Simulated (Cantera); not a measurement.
Charge: 1 mol SiO₂, a varied amount of CH₄, 5.4 mol N₂, at 2.10 Torr.

Equilibrium computed with Cantera from the NASA thermochemical tables; the gas is ideal and each condensed phase is pure. Candidate condensed phases: C, C₆H₆, C₇H₈, C₈H₁₈, H₂O, Si, SiC, SiO₂, Si₂N₂O, Si₃N₄; 151 gas species. N₂ is the only nitrogen source here; it is nearly inert below about 1500 K, so the nitride shown seldom forms there in practice. Mutual solubility and eutectic melting of coexisting phases are not modelled. The tables hold silica as quartz up to 1696 K and as liquid above; real silica turns to tridymite and cristobalite and melts near 1996 K. Rates play no part.

Stable condensed phases, one row left out:

```
T in K \ n(CH₄) in mol
         0.52 0.67 0.88  1.1  1.5  1.9  2.5  3.3
   2525     A    A    A    A    A    A    A    B
   2375     A    A    A    A    A    A    A    B
   2075     C    A    A    A    D    D    D    E
   1925     C    C    A    D    D    D    D    E
   1775     C    C    C    D    D    D    D    E
   1625     C    C    C    F    G    G    D    E
   1475     H    H    H    H    F    G    G    E
   1325     H    H    H    H    F    I    I    I
   1175     H    H    H    H    F    I    I    I
```

A: gas only; B: C; C: SiO₂; D: SiC; E: C + SiC; F: Si₂N₂O; G: SiC + Si₂N₂O; H: SiO₂ + Si₂N₂O; I: C + Si₂N₂O.

### Question
Give the row for 2225 K.

### Answer
0.52: gas only; 0.67: gas only; 0.88: gas only; 1.1: gas only; 1.5: gas only; 1.9: gas only; 2.5: SiC; 3.3: C + SiC.
